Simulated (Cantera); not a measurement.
## Adiabatic ignition

An adiabatic, constant-pressure homogeneous reactor starts with C₂H₄ : O₂ : N₂ = 1 : 2.14 : 8.06 (molar parts), at 1000 K and 58000 Pa.

Cantera simulation using GRI-Mech 3.0 (53 species, 325 reactions); the numbers are that mechanism's predictions, not measurements. GRI-Mech 3.0 was tuned for natural gas; its chemistry of ethylene as a main component is partial and can be far from experiment.

```csv
t (s),T (K),x C₂H₄,x O₂,x CH₄,x CH₂CO,x H₂,x C₂H
2.00e-6,1000,0.0893,0.191,<1e-12,<1e-12,1.88e-12,<1e-12
5.11e-6,1000,0.0893,0.191,<1e-12,<1e-12,4.79e-12,<1e-12
1.30e-5,1000,0.0893,0.191,<1e-12,<1e-12,1.22e-11,<1e-12
3.33e-5,1000,0.0893,0.191,<1e-12,<1e-12,3.12e-11,<1e-12
8.50e-5,1000,0.0893,0.191,<1e-12,<1e-12,7.97e-11,<1e-12
0.000217,1000,0.0893,0.191,<1e-12,<1e-12,2.04e-10,<1e-12
0.000554,1000,0.0893,0.191,<1e-12,<1e-12,5.20e-10,<1e-12
0.00141,1000,0.0893,0.191,<1e-12,<1e-12,1.33e-9,<1e-12
0.00361,1000,0.0893,0.191,<1e-12,<1e-12,3.39e-9,<1e-12
0.00922,1000,0.0893,0.191,<1e-12,1.05e-12,8.65e-9,<1e-12
0.0235,1000,0.0893,0.191,3.56e-12,4.33e-12,2.21e-8,<1e-12
0.0601,1000,0.0893,0.191,2.54e-11,3.00e-11,5.64e-8,<1e-12
0.153,1000,0.0893,0.191,1.18e-9,1.39e-9,1.44e-7,<1e-12
0.392,2629,<1e-12,0.00202,<1e-12,<1e-12,0.0371,<1e-12
1.00,2629,<1e-12,0.00202,<1e-12,<1e-12,0.0371,<1e-12
```
x: mole fraction; the columns are a selection and need not sum to one.

| Property | Value |
|---|---|
| time of steepest temperature rise | 0.282 s |
| temperature at 1.00 s | 2629 K |
| equilibrium temperature | 2629 K |
| x(C₂H₄) at 1.00 s | <1e-12 (gas-phase equilibrium <1e-12) |
| x(O₂) at 1.00 s | 0.00202 (gas-phase equilibrium 0.00202) |
| x(CH₄) at 1.00 s | <1e-12 (gas-phase equilibrium <1e-12) |
